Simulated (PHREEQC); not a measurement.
Part of a PHREEQC output (ion-association model, phreeqc.dat) (species under 1e-09 mol/kgw left out):

```
Initial solution 1.

-----------------------------Solution composition------------------------------

	Elements           Molality       Moles

	B                 1.054e-02   1.054e-02
	Cl                2.000e-04   2.000e-04
	K                 2.000e-04   2.000e-04
	Na                4.200e-04   4.200e-04

----------------------------Description of solution----------------------------

                                       pH  =   7.845      Charge balance
                                       pe  =   4.000
    Specific Conductance (µS/cm,  25°C)  = 50
                        Density (g/cm³)  =   0.99732
                               Volume (L)  =   1.00337
                        Activity of water  =   1.000
                 Ionic strength (mol/kgw)  =   6.200e-04
                       Mass of water (kg)  =   1.000e+00
                 Total alkalinity (eq/kg)  =   4.200e-04
                       Temperature (°C)  =  25.00
                  Electrical balance (eq)  =  -2.455e-15
 Percent error, 100*(Cat-|An|)/(Cat+|An|)  =  -0.00
                               Iterations  =   9
                                  Total H  = 1.110436e+02
                                  Total O  = 5.553784e+01

----------------------------Distribution of species----------------------------

                                               Log       Log       Log    mole V
   Species          Molality    Activity  Molality  Activity     Gamma  cm³/mol

   OH-             7.285e-07   7.081e-07    -6.138    -6.150    -0.012     -4.11
   H+              1.469e-08   1.429e-08    -7.833    -7.845    -0.012      0.00
   H2O             5.551e+01   9.998e-01     1.744    -0.000     0.000     18.07
B             1.054e-02
   H3BO3           1.012e-02   1.012e-02    -1.995    -1.995     0.000     39.23
   H2BO3-          4.193e-04   4.076e-04    -3.377    -3.390    -0.012     (0)
Cl            2.000e-04
   Cl-             2.000e-04   1.944e-04    -3.699    -3.711    -0.012     18.07
K             2.000e-04
   K+              2.000e-04   1.944e-04    -3.699    -3.711    -0.012      9.00
Na            4.200e-04
   Na+             4.200e-04   4.083e-04    -3.377    -3.389    -0.012     -1.49

------------------------------Saturation indices-------------------------------

  Phase               SI** log IAP   log K(298 K,   1 atm)

  H2(g)           -23.74    -26.84   -3.10  H2
  H2O(g)           -1.50     -0.00    1.50  H2O
  Halite           -8.67     -7.10    1.57  NaCl
  O2(g)           -35.81    -38.70   -2.89  O2
  Sylvite          -8.32     -7.42    0.90  KCl

**For a gas, SI = log10(fugacity). Fugacity = pressure * phi / 1 atm.
  For ideal gases, phi = 1.
```

### Question
What share of the B does its main species hold, and what mean charge does dissolved B carry?

### Answer
H3BO3 holds 96 % of the B; over all its species the charge per B is -0.04.

No solid was allowed to form. Complexes and solids missing from the database can't appear. Rows of some solids may be left out of the saturation table. The pe isn't typed and stays at its default of 4, so the indices of metals, sulfur and redox gases mean little. The printed conductance leaves out ions that have no diffusion coefficient in the database.
